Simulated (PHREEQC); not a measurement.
Part of a PHREEQC output (ion-association model, phreeqc.dat) (species under 1e-09 mol/kgw left out):

```
Initial solution 1.

-----------------------------Solution composition------------------------------

	Elements           Molality       Moles

	K                 1.950e-01   1.950e-01
	P                 9.100e-02   9.100e-02
	S(6)              3.200e-02   3.200e-02

----------------------------Description of solution----------------------------

                                       pH  =   6.649      Charge balance
                                       pe  =   4.000
    Specific Conductance (µS/cm,   8°C)  = 10902
                        Density (g/cm³)  =   1.01973
                               Volume (L)  =   0.99976
                        Activity of water  =   0.995
                 Ionic strength (mol/kgw)  =   2.481e-01
                       Mass of water (kg)  =   1.000e+00
                 Total alkalinity (eq/kg)  =   4.000e-02
                       Temperature (°C)  =   8.00
                           Pressure (atm)  = 100.00
                  Electrical balance (eq)  =   1.298e-12
 Percent error, 100*(Cat-|An|)/(Cat+|An|)  =   0.00
                               Iterations  =   7
                                  Total H  = 1.111544e+02
                                  Total O  = 5.599822e+01

----------------------------Distribution of species----------------------------

                                               Log       Log       Log    mole V
   Species          Molality    Activity  Molality  Activity     Gamma  cm³/mol

   H+              2.825e-07   2.244e-07    -6.549    -6.649    -0.100      0.00
   OH-             1.715e-08   1.195e-08    -7.766    -7.923    -0.157     -3.59
   H2O             5.551e+01   9.948e-01     1.744    -0.002     0.000     17.93
K             1.950e-01
   K+              1.855e-01   1.304e-01    -0.732    -0.885    -0.153      9.05
   KSO4-           6.187e-03   4.574e-03    -2.209    -2.340    -0.131     33.65
   KHPO4-          3.284e-03   2.428e-03    -2.484    -2.615    -0.131     40.10
P             9.100e-02
   H2PO4-          5.100e-02   3.770e-02    -1.292    -1.424    -0.131     34.07
   HPO4-2          3.672e-02   1.051e-02    -1.435    -1.979    -0.543      8.91
   KHPO4-          3.284e-03   2.428e-03    -2.484    -2.615    -0.131     40.10
   H3PO4           9.023e-07   9.553e-07    -6.045    -6.020     0.025     45.82
   PO4-3           3.636e-07   1.650e-08    -6.439    -7.782    -1.343    -17.71
S(6)          3.200e-02
   SO4-2           2.581e-02   7.219e-03    -1.588    -2.142    -0.553     12.02
   KSO4-           6.187e-03   4.574e-03    -2.209    -2.340    -0.131     33.65
   HSO4-           1.336e-07   9.959e-08    -6.874    -7.002    -0.128     38.86

------------------------------Saturation indices-------------------------------

  Phase               SI** log IAP   log K(281 K, 100 atm)

  H2(g)           -21.32    -24.42   -3.10  H2
  H2O(g)           -1.94     -0.00    1.94  H2O
  O2(g)           -46.65    -49.45   -2.80  O2

**For a gas, SI = log10(fugacity). Fugacity = pressure * phi / 1 atm.
  For ideal gases, phi = 1.
```

Problem. What share of the K does its main species hold, and what mean charge does dissolved K carry?

Solution. K+ holds 95 % of the K; over all its species the charge per K is 0.90.

Precipitation was switched off in this run. Under pressure, the constants of complexes without a molar volume in the database are unreliable. Away from 25 °C the constants follow the database's enthalpies or fits; those with neither stay at their 25 °C values. Rows of some solids may be left out of the saturation table. The pe isn't typed and stays at its default of 4, so the indices of metals, sulfur and redox gases mean little. Solids whose constants lack an enthalpy keep their 25 °C log K in the table. Solids without a molar volume get a wrong pressure term in the table.
